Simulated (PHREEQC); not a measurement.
Predominance of Cd at 25 °C: total Cd 0.004 mol/kgw, in an inert sodium salt; pH is set by adding NaOH or an inert acid, and the ionic strength runs from 0.12 to 0.65 mol/kgw over the map. No CO2 enters from the air. The second axis is log10 of total C(4) in mol/kgw; Cd is present as Cd, under 0.21 atm of O2. Only these solids could form: Cd(OH)2, Otavite.  Each point names the form that holds most of the Cd.

All values are PHREEQC results (ion-association model, wateq4f.dat), not measurements.

### Question
At log total C(4) = -3.5, how does the predominant form change with pH (grid from 1 to 13, step 1)?

### Answer
Cd+2 at pH 1 to 8; Cd(OH)2 (solid) at pH 9 to 13.

### Question
At log total C(4) = -3.08, how does the predominant form change with pH (grid from 1 to 13, step 1)?

### Answer
Cd+2 at pH 1 to 8; Cd(OH)2 (solid) at pH 9 to 13.

Phases and species missing from the database can't appear, and slow reactions may keep a real system off this map.
